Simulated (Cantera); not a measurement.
**Thermodynamics of silicon oxide and oxynitride deposition, feed SiF4 + N2O + H2**

Input: 1 mol SiF4, 2.6 mol N2O, a varied amount of H2, held at 0.00133 bar.

These are equilibrium values from Cantera (NASA tables, ideal gas, pure condensed phases), not measurements of a reactor. Candidate condensed phases: H2O, Si, SiO2, Si2N2O, Si3N4; 58 gas species. The tables' values for SiF2, SiF3 are old estimates. The tables hold silica as quartz up to 1696 K and as liquid above; real silica turns to tridymite and cristobalite and melts near 1996 K. Kinetics and transport are ignored.

Question: Map the stable condensed phases over T = 1523, 1573, 1623, 1673, 1723, 1773, 1823, 1873, 1923 K and n(H2) in mol = 5.7, 9.3, 13, 16, 20, 24, 27, 31, 34, 38, 42, 45, 49.

Answer: 
```
T in K \ n(H2) in mol
         5.7 9.3  13  16  20  24  27  31  34  38  42  45  49
   1923    A   A   B   B   B   B   B   B   B   B   B   B   B
   1873    A   A   A   B   B   B   B   B   B   B   B   B   B
   1823    A   A   A   A   A   A   B   B   B   B   B   B   B
   1773    A   A   A   A   A   A   A   A   A   A   B   B   B
   1723    A   A   A   A   A   A   A   A   A   A   A   A   A
   1673    A   A   A   A   A   A   A   A   A   A   A   A   A
   1623    A   A   A   A   A   A   A   A   A   A   A   A   A
   1573    A   A   A   A   A   A   A   A   A   A   A   A   A
   1523    A   A   A   A   A   A   A   A   A   A   A   A   A
```
A: SiO2; B: gas only.
